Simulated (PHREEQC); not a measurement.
Part of a PHREEQC output (ion-association model, phreeqc.dat) (species under 1e-09 mol/kgw left out):

```
Initial solution 1.

-----------------------------Solution composition------------------------------

	Elements           Molality       Moles

	F                 1.632e-02   1.632e-02
	N(-3)             6.600e-04   6.600e-04
	P                 2.800e-04   2.800e-04

----------------------------Description of solution----------------------------

                                       pH  =   2.764      Charge balance
                                       pe  =   4.000
    Specific Conductance (µS/cm,  75°C)  = 1832
                        Density (g/cm³)  =   0.97499
                               Volume (L)  =   1.02602
                        Activity of water  =   1.000
                 Ionic strength (mol/kgw)  =   2.481e-03
                       Mass of water (kg)  =   1.000e+00
                 Total alkalinity (eq/kg)  =  -1.594e-02
                       Temperature (°C)  =  75.00
                  Electrical balance (eq)  =   4.985e-17
 Percent error, 100*(Cat-|An|)/(Cat+|An|)  =   0.00
                               Iterations  =   8
                                  Total H  = 1.110316e+02
                                  Total O  = 5.550734e+01

----------------------------Distribution of species----------------------------

                                               Log       Log       Log    mole V
   Species          Molality    Activity  Molality  Activity     Gamma  cm³/mol

   H+              1.821e-03   1.721e-03    -2.740    -2.764    -0.024      0.00
   H2O             5.551e+01   9.997e-01     1.744    -0.000     0.000     18.48
F             1.632e-02
   HF              1.391e-02   1.392e-02    -1.857    -1.856     0.000     13.82
   F-              2.151e-03   2.023e-03    -2.667    -2.694    -0.027     -2.40
   HF2-            1.298e-04   1.222e-04    -3.887    -3.913    -0.026     22.41
N(-3)         6.600e-04
   NH4+            6.600e-04   6.202e-04    -3.180    -3.207    -0.027     18.03
   NH3             4.139e-09   4.141e-09    -8.383    -8.383     0.000     24.50
P             2.800e-04
   H2PO4-          2.003e-04   1.888e-04    -3.698    -3.724    -0.026     31.59
   H3PO4           7.967e-05   7.971e-05    -4.099    -4.098     0.000     48.99
   HPO4-2          1.099e-08   8.655e-09    -7.959    -8.063    -0.104      3.36

------------------------------Saturation indices-------------------------------

  Phase               SI** log IAP   log K(348 K,   1 atm)

  H2(g)           -13.73    -16.86   -3.13  H2
  H2O(g)           -0.42     -0.00    0.42  H2O
  NH3(g)           -9.31     -8.38    0.93  NH3
  O2(g)           -41.74    -44.83   -3.10  O2

**For a gas, SI = log10(fugacity). Fugacity = pressure * phi / 1 atm.
  For ideal gases, phi = 1.
```

Problem. What share of the F does its main species hold, and what mean charge does dissolved F carry?

Solution. HF holds 85 % of the F; over all its species the charge per F is -0.14.

No solid was allowed to form. Complexes and solids missing from the database can't appear. At this temperature some constants are extrapolated from 25 °C, and those without enthalpy data are left unchanged. Rows of some solids may be left out of the saturation table. The pe isn't typed and stays at its default of 4, so the indices of metals, sulfur and redox gases mean little. The printed conductance leaves out ions that have no diffusion coefficient in the database. Solids whose constants lack an enthalpy keep their 25 °C log K in the table.
